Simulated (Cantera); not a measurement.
**Dilute partial oxidation**

An isothermal, constant-pressure homogeneous reactor starts with C₂H₄ : O₂ : N₂ = 0.028 : 0.035 : 1 (molar parts), at 1423 K and 2100 Torr.

Computed with Cantera and GRI-Mech 3.0 (53 species, 325 reactions). GRI-Mech 3.0 was tuned for natural gas; its chemistry of ethylene as a main component is partial and can be far from experiment. The temperature is held fixed by assumption; the heat of reaction is taken as removed at once.

| t (s) | x C₂H₄ | x O₂ | x HCO | x C₂H | x C₂H₆ |
|---|---|---|---|---|---|
| 5.00e-5 | 0.0149 | 0.0217 | 2.23e-5 | 2.35e-7 | 0.000147 |
| 0.000147 | 0.00597 | 0.00928 | 1.74e-6 | 4.60e-8 | 0.000244 |
| 0.000431 | 0.00312 | 0.00476 | 2.81e-7 | 1.54e-8 | 0.000161 |
| 0.00126 | 0.00157 | 0.00235 | 4.49e-8 | 5.85e-9 | 7.87e-5 |
| 0.00371 | 0.000756 | 0.00110 | 7.74e-9 | 2.39e-9 | 3.49e-5 |
| 0.0109 | 0.000368 | 0.000471 | 1.71e-9 | 1.04e-9 | 1.42e-5 |
| 0.0320 | 0.000215 | 0.000170 | 5.17e-10 | 4.56e-10 | 4.99e-6 |
| 0.0938 | 0.000169 | 4.56e-5 | 2.08e-10 | 2.15e-10 | 1.63e-6 |
| 0.275 | 0.000163 | 5.30e-6 | 1.30e-10 | 1.41e-10 | 8.11e-7 |
| 0.808 | 0.000170 | 2.59e-8 | 1.21e-10 | 1.30e-10 | 6.82e-7 |
| 2.37 | 0.000183 | <1e-12 | 1.21e-10 | 1.25e-10 | 6.00e-7 |
| 6.96 | 0.000194 | <1e-12 | 1.24e-10 | 1.20e-10 | 5.10e-7 |
| 20.4 | 0.000188 | <1e-12 | 1.33e-10 | 1.10e-10 | 4.22e-7 |
| 60.0 | 0.000161 | <1e-12 | 1.50e-10 | 8.20e-11 | 3.32e-7 |
x: mole fraction; the columns are a selection and need not sum to one.

Equilibrium at this temperature and pressure: C₂H₄ <1e-12, O₂ <1e-12, HCO 2.36e-10, C₂H <1e-12, C₂H₆ <1e-12 (gas phase only).
